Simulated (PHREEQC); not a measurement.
Part of a PHREEQC output (ion-association model, wateq4f.dat) (species under 1e-09 mol/kgw left out):

```
Initial solution 1.

-----------------------------Solution composition------------------------------

	Elements           Molality       Moles

	Al                2.400e-01   2.400e-01
	Cl                9.000e-02   9.000e-02
	Na                3.600e-01   3.600e-01
	S(6)              5.400e-01   5.400e-01

----------------------------Description of solution----------------------------

                                       pH  =   1.626      Charge balance
                                       pe  =   4.000
                        Activity of water  =   0.985
                 Ionic strength (mol/kgw)  =   7.249e-01
                       Mass of water (kg)  =   1.000e+00
                 Total alkalinity (eq/kg)  =  -9.000e-02
                       Temperature (°C)  =   5.40
                  Electrical balance (eq)  =  -7.216e-15
 Percent error, 100*(Cat-|An|)/(Cat+|An|)  =  -0.00
                               Iterations  =  14
                                  Total H  = 1.111024e+02
                                  Total O  = 5.766622e+01

----------------------------Distribution of species----------------------------

                                               Log       Log       Log    mole V
   Species          Molality    Activity  Molality  Activity     Gamma  cm³/mol

   H+              3.126e-02   2.368e-02    -1.505    -1.626    -0.121      0.00
   H2O             5.551e+01   9.845e-01     1.744    -0.007     0.000     18.02
Al            2.400e-01
   AlSO4+          1.308e-01   8.495e-02    -0.883    -1.071    -0.187     (0)
   Al(SO4)2-       9.110e-02   5.917e-02    -1.040    -1.228    -0.187     (0)
   Al+3            1.764e-02   1.452e-03    -1.753    -2.838    -1.085     (0)
   AlHSO4+2        4.781e-04   1.585e-04    -3.320    -3.800    -0.480     (0)
   AlOH+2          7.491e-07   1.584e-07    -6.125    -6.800    -0.675     (0)
Cl            9.000e-02
   Cl-             9.000e-02   5.641e-02    -1.046    -1.249    -0.203     (0)
Na            3.600e-01
   Na+             3.236e-01   2.316e-01    -0.490    -0.635    -0.145     (0)
   NaSO4-          3.638e-02   2.467e-02    -1.439    -1.608    -0.169     (0)
S(6)          5.400e-01
   SO4-2           1.319e-01   2.428e-02    -0.880    -1.615    -0.735     (0)
   AlSO4+          1.308e-01   8.495e-02    -0.883    -1.071    -0.187     (0)
   Al(SO4)2-       9.110e-02   5.917e-02    -1.040    -1.228    -0.187     (0)
   HSO4-           5.826e-02   3.785e-02    -1.235    -1.422    -0.187     (0)
   NaSO4-          3.638e-02   2.467e-02    -1.439    -1.608    -0.169     (0)
   AlHSO4+2        4.781e-04   1.585e-04    -3.320    -3.800    -0.480     (0)

------------------------------Saturation indices-------------------------------

  Phase               SI** log IAP   log K(278 K,   1 atm)

  Al(OH)3(a)      -10.15      2.02   12.17  Al(OH)3
  Basaluminite    -19.48      3.22   22.70  Al4(OH)10SO4
  Boehmite         -8.01      2.03   10.04  AlOOH
  Diaspore         -6.13      2.03    8.15  AlOOH
  Gibbsite         -7.27      2.02    9.29  Al(OH)3
  H2(g)           -11.25    -14.31   -3.06  H2
  H2O(g)           -2.06     -0.01    2.05  H2O
  Halite           -3.42     -1.88    1.53  NaCl
  Jurbanite         0.40     -2.83   -3.23  AlOHSO4
  Mirabilite       -0.86     -2.95   -2.09  Na2SO4:10H2O
  O2(g)           -67.82    -70.54   -2.72  O2
  Thenardite       -2.74     -2.89   -0.15  Na2SO4

**For a gas, SI = log10(fugacity). Fugacity = pressure * phi / 1 atm.
  For ideal gases, phi = 1.
```

Q: What share of the S does its main species hold, and what mean charge does dissolved S carry?

A: Al(SO4)2- holds 34 % of the S; over all its species the charge per S is -0.59.

This is a speciation only: nothing precipitates in the calculation. Ionic strength above about 0.7 mol/kgw puts this run outside the model's range. Away from 25 °C the constants follow the database's enthalpies or fits; those with neither stay at their 25 °C values. Rows of some solids may be left out of the saturation table. The pe isn't typed and stays at its default of 4, so the indices of metals, sulfur and redox gases mean little. Solids whose constants lack an enthalpy keep their 25 °C log K in the table.
